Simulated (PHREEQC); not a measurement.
PHREEQC input (ion-association model, phreeqc.dat):

```
SOLUTION 1
  temp 20
  units mol/kgw
  pH 7 charge
  F 0.010894
  N(-3) 9.7e-05
  Si 0.0015
  P 7.1e-05
END
```

Output:

```
Initial solution 1.

-----------------------------Solution composition------------------------------

	Elements           Molality       Moles

	F                 1.089e-02   1.089e-02
	N(-3)             9.700e-05   9.700e-05
	P                 7.100e-05   7.100e-05
	Si                1.500e-03   1.500e-03

----------------------------Description of solution----------------------------

                                       pH  =   2.521      Charge balance
                                       pe  =   4.000
    Specific Conductance (µS/cm,  20°C)  = 987
                        Density (g/cm³)  =   0.99838
                               Volume (L)  =   1.00190
                        Activity of water  =   1.000
                 Ionic strength (mol/kgw)  =   4.648e-03
                       Mass of water (kg)  =   1.000e+00
                 Total alkalinity (eq/kg)  =  -1.087e-02
                       Temperature (°C)  =  20.00
                  Electrical balance (eq)  =   3.663e-15
 Percent error, 100*(Cat-|An|)/(Cat+|An|)  =   0.00
                               Iterations  =  12
                                  Total H  = 1.110192e+02
                                  Total O  = 5.550718e+01

----------------------------Distribution of species----------------------------

                                               Log       Log       Log    mole V
   Species          Molality    Activity  Molality  Activity     Gamma  cm³/mol

   H+              3.220e-03   3.014e-03    -2.492    -2.521    -0.029      0.00
   OH-             2.444e-12   2.271e-12   -11.612   -11.644    -0.032     -4.29
   H2O             5.551e+01   9.999e-01     1.744    -0.000     0.000     18.05
F             1.089e-02
   HF              2.298e-03   2.301e-03    -2.639    -2.638     0.000     12.26
   SiF6-2          1.331e-03   1.000e-03    -2.876    -3.000    -0.124     42.36
   F-              5.988e-04   5.563e-04    -3.223    -3.255    -0.032     -1.35
   HF2-            5.064e-06   4.709e-06    -5.295    -5.327    -0.032     21.84
H(0)          1.352e-16
   H2              6.759e-17   6.767e-17   -16.170   -16.170     0.000     28.61
N(-3)         9.700e-05
   NH4+            9.700e-05   8.997e-05    -4.013    -4.046    -0.033     17.82
   NH3             1.186e-11   1.187e-11   -10.926   -10.925     0.000     24.19
O(0)          0.000e+00
   O2              0.000e+00   0.000e+00   -61.682   -61.682     0.000     29.98
P             7.100e-05
   H2PO4-          5.113e-05   4.763e-05    -4.291    -4.322    -0.031     33.36
   H3PO4           1.987e-05   1.989e-05    -4.702    -4.701     0.000     47.12
   HPO4-2          1.269e-09   9.535e-10    -8.897    -9.021    -0.124      6.99
   PO4-3           2.482e-19   1.288e-19   -18.605   -18.890    -0.285    -22.52
Si            1.500e-03
   SiF6-2          1.331e-03   1.000e-03    -2.876    -3.000    -0.124     42.36
   H4SiO4          1.688e-04   1.690e-04    -3.773    -3.772     0.000     52.53
   H3SiO4-         7.431e-12   6.908e-12   -11.129   -11.161    -0.032     27.87
   H2SiO4-2        1.480e-22   1.115e-22   -21.830   -21.953    -0.123     (0)

------------------------------Saturation indices-------------------------------

  Phase               SI** log IAP   log K(293 K,   1 atm)

  Chalcedony       -0.16     -3.77   -3.61  SiO2
  H2(g)           -13.08    -16.17   -3.09  H2
  H2O(g)           -1.63     -0.00    1.63  H2O
  NH3(g)          -12.83    -10.93    1.90  NH3
  O2(g)           -58.83    -61.68   -2.85  O2
  Quartz            0.28     -3.77   -4.06  SiO2
  SiO2(a)          -1.02     -3.77   -2.75  SiO2

**For a gas, SI = log10(fugacity). Fugacity = pressure * phi / 1 atm.
  For ideal gases, phi = 1.
```

This is a speciation only: nothing precipitates in the calculation. Saturation is exceeded, for instance for Quartz (slow to form); the values hold only as long as no solid forms. SiF6-2 is the database's only silicon fluoride. Rows of some solids may be left out of the saturation table. The pe isn't typed and stays at its default of 4, so the indices of metals, sulfur and redox gases mean little. The printed conductance leaves out ions that have no diffusion coefficient in the database.
